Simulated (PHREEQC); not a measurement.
Na2CO3 is added in steps, without added water, to 1 kg of water holding 0.21 mol/kgw NaH2PO4, 0.029 mol/kgw K2HPO4 and 0.0011 mol/kgw H4SiO4, at 72 °C. Oxygen is held at 0.21 atm. CO2 is held at log p = -3.4 (atm). The run lets SiO2(a), Nahcolite, Natron precipitate or redissolve, and no other solid.

Base run: PHREEQC, ion-association model, wateq4f.dat. Each further column changes one thing. The table gives NaCO3- (mol/kgw).

| Na2CO3 added (mol) | base | NaH2PO4 from 0.21 to 0.315 mol/kgw | H4SiO4 left out | no solid may form |
|---|---|---|---|---|
| 0 | 1.64e-9 | 8.77e-10 | 1.64e-9 | 1.64e-9 |
| 0.045 | 8.92e-8 | 2.93e-8 | 8.92e-8 | 8.92e-8 |
| 0.1125 | 0.00515 | 8.72e-7 | 0.00531 | 0.00515 |
| 0.1575 | 0.0427 | 0.000873 | 0.0430 | 0.0427 |
| 0.225 | 0.103 | 0.0569 | 0.104 | 0.103 |
| 0.27 | 0.145 | 0.0976 | 0.145 | 0.145 |
| 0.3375 | 0.207 | 0.160 | 0.208 | 0.207 |
| 0.3825 | 0.250 | 0.202 | 0.250 | 0.250 |
| 0.45 | 0.314 | 0.266 | 0.314 | 0.314 |
| 0.495 | 0.357 | 0.309 | 0.357 | 0.357 |
| 0.5625 | 0.422 | 0.373 | 0.422 | 0.422 |
| 0.6075 | 0.465 | 0.416 | 0.466 | 0.465 |
| 0.675 | 0.531 | 0.481 | 0.531 | 0.531 |
| 0.72 | 0.574 | 0.525 | 0.575 | 0.574 |

The ionic strength passes 0.7 mol/kgw, the rough limit of the ion-association models, in part of: base; NaH2PO4 from 0.21 to 0.315 mol/kgw; H4SiO4 left out; no solid may form. H3PO4, which wateq4f.dat lacks, is added to it with the constant of phreeqc.dat. Constants without temperature data keep their 25 °C values here. Solids allowed in the column 'H4SiO4 left out': Nahcolite, Natron.
